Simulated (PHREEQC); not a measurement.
Part of a PHREEQC output (ion-association model, phreeqc.dat) (species under 1e-09 mol/kgw left out):

```
Initial solution 1.

-----------------------------Solution composition------------------------------

	Elements           Molality       Moles

	C(4)              3.135e-02   3.135e-02  Equilibrium with CO2(g)
	Li                2.800e-02   2.800e-02

----------------------------Description of solution----------------------------

                                       pH  =   7.201      Charge balance
                                       pe  =   4.000
    Specific Conductance (µS/cm,  25°C)  = 2083
                        Density (g/cm³)  =   0.99831
                               Volume (L)  =   1.00374
                        Activity of water  =   0.999
                 Ionic strength (mol/kgw)  =   2.803e-02
                       Mass of water (kg)  =   1.000e+00
                 Total alkalinity (eq/kg)  =   2.800e-02
                       Total CO2 (mol/kg)  =   3.135e-02
                       Temperature (°C)  =  25.00
                  Electrical balance (eq)  =  -5.971e-16
 Percent error, 100*(Cat-|An|)/(Cat+|An|)  =  -0.00
                               Iterations  =   7
                                  Total H  = 1.110404e+02
                                  Total O  = 5.559688e+01

----------------------------Distribution of species----------------------------

                                               Log       Log       Log    mole V
   Species          Molality    Activity  Molality  Activity     Gamma  cm³/mol

   OH-             1.894e-07   1.606e-07    -6.723    -6.794    -0.072     -3.95
   H+              7.180e-08   6.295e-08    -7.144    -7.201    -0.057      0.00
   H2O             5.551e+01   9.990e-01     1.744    -0.000     0.000     18.07
C(4)          3.135e-02
   HCO3-           2.793e-02   2.400e-02    -1.554    -1.620    -0.066     24.87
   CO2             3.379e-03   3.401e-03    -2.471    -2.468     0.003     34.43
   CO3-2           3.280e-05   1.788e-05    -4.484    -4.748    -0.263     -4.75
   (CO2)2          2.109e-07   2.123e-07    -6.676    -6.673     0.003     68.87
Li            2.800e-02
   Li+             2.800e-02   2.415e-02    -1.553    -1.617    -0.064     -1.28

------------------------------Saturation indices-------------------------------

  Phase               SI** log IAP   log K(298 K,   1 atm)

  CO2(g)           -1.00     -2.47   -1.47  CO2	 Pressure   0.1 atm, phi 0.999
  H2(g)           -22.45    -25.55   -3.10  H2
  H2O(g)           -1.50     -0.00    1.50  H2O
  O2(g)           -38.38    -41.28   -2.89  O2

**For a gas, SI = log10(fugacity). Fugacity = pressure * phi / 1 atm.
  For ideal gases, phi = 1.
```

### Question
What share of the C does its main species hold, and what mean charge does dissolved C carry?

### Answer
HCO3- holds 89 % of the C; over all its species the charge per C is -0.89.

No solid was allowed to form. Rows of some solids may be left out of the saturation table. The pe isn't typed and stays at its default of 4, so the indices of metals, sulfur and redox gases mean little.
